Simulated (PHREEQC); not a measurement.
Predominance of As at 40 °C: total As 0.001 mol/kgw, F 0.02, in an inert sodium salt; pH is set by adding NaOH or an inert acid, and the ionic strength runs from 0.064 to 0.52 mol/kgw over the map. No CO2 enters from the air. The second axis is pe, inside the stability field of water, with full redox equilibrium. Solids allowed: Arsenolite, As_native. Others were left out.  Each point names the form that holds most of the As.

Computed with PHREEQC (ion-association model, wateq4f.dat).

**Question.** Which form predominates at each of these points? (1) pH 13, pe 1 (Eh 0.06 V); (2) pH 3, pe 3 (Eh 0.19 V); (3) pH 1, pe 0 (Eh 0.00 V); (4) pH 1, pe 12 (Eh 0.75 V); (5) pH 9, pe 7 (Eh 0.43 V); (6) pH 5, pe 12 (Eh 0.75 V); (7) pH 1, pe 11 (Eh 0.68 V).

**Answer.** (1) AsO4-3; (2) H3AsO3 (aq); (3) As_native (solid); (4) H3AsO4 (aq); (5) HAsO4-2; (6) H2AsO4-; (7) H3AsO4 (aq).

Phases and species missing from the database can't appear, and slow reactions may keep a real system off this map. At this temperature some constants are extrapolated from 25 °C, and those without enthalpy data are left unchanged.
